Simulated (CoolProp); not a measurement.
2000 sccm (0 °C, 1 atm) of nitrogen bubbles through liquid acetone at 288.8 K and leaves saturated at a total pressure of 0.15 MPa (ideal gas phase). Each further row changes one setting.

The numbers come from the reference Helmholtz-energy equation of state, Lemmon 2006 in CoolProp. It is a short technical equation, of lower accuracy than the large ones.

```tsv
case	vapour pressure (kPa)	mole fraction of vapour	delivery (mg/min)	delivery (sccm)	change of delivery for a bath 1 K warmer (%)
as stated	20.2	0.135	807	312	5.5
bath temperature 293.8 K	25.4	0.169	1060	408	5.5
total pressure 0.3 MPa	20.2	0.0674	375	145	5.1
```
